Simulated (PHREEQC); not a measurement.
PHREEQC input (ion-association model, phreeqc.dat):

```
SOLUTION 1
  temp 50
  units mol/kgw
  pH 7 charge
  F 0.05753
  N(-3) 0.00053
END
```

Output (species under 1e-08 mol/kgw left out):

```
Initial solution 1.

-----------------------------Solution composition------------------------------

	Elements           Molality       Moles

	F                 5.753e-02   5.753e-02
	N(-3)             5.300e-04   5.300e-04

----------------------------Description of solution----------------------------

                                       pH  =   2.313      Charge balance
                                       pe  =   4.000
    Specific Conductance (µS/cm,  50°C)  = 3278
                        Density (g/cm³)  =   0.98849
                               Volume (L)  =   1.01282
                        Activity of water  =   0.999
                 Ionic strength (mol/kgw)  =   5.777e-03
                       Mass of water (kg)  =   1.000e+00
                 Total alkalinity (eq/kg)  =  -5.700e-02
                       Temperature (°C)  =  50.00
                  Electrical balance (eq)  =  -3.179e-12
 Percent error, 100*(Cat-|An|)/(Cat+|An|)  =  -0.00
                               Iterations  =   8
                                  Total H  = 1.110716e+02
                                  Total O  = 5.550622e+01

----------------------------Distribution of species----------------------------

                                               Log       Log       Log    mole V
   Species          Molality    Activity  Molality  Activity     Gamma  cm³/mol

   H+              5.247e-03   4.862e-03    -2.280    -2.313    -0.033      0.00
   H2O             5.551e+01   9.989e-01     1.744    -0.000     0.000     18.23
F             5.753e-02
   HF              5.071e-02   5.078e-02    -1.295    -1.294     0.001     13.33
   F-              4.735e-03   4.345e-03    -2.325    -2.362    -0.037     -1.46
   HF2-            1.042e-03   9.570e-04    -2.982    -3.019    -0.037     22.67
N(-3)         5.300e-04
   NH4+            5.300e-04   4.854e-04    -3.276    -3.314    -0.038     18.33

------------------------------Saturation indices-------------------------------

  Phase               SI** log IAP   log K(323 K,   1 atm)

  H2(g)           -12.74    -15.88   -3.14  H2
  H2O(g)           -0.92     -0.00    0.92  H2O
  NH3(g)          -10.86     -9.54    1.32  NH3
  O2(g)           -50.15    -53.18   -3.03  O2

**For a gas, SI = log10(fugacity). Fugacity = pressure * phi / 1 atm.
  For ideal gases, phi = 1.
```

This is a speciation only: nothing precipitates in the calculation. Species that the database lacks are ignored. At this temperature some constants are extrapolated from 25 °C, and those without enthalpy data are left unchanged. Rows of some solids may be left out of the saturation table. The pe isn't typed and stays at its default of 4, so the indices of metals, sulfur and redox gases mean little. The printed conductance leaves out ions that have no diffusion coefficient in the database. Solids whose constants lack an enthalpy keep their 25 °C log K in the table.
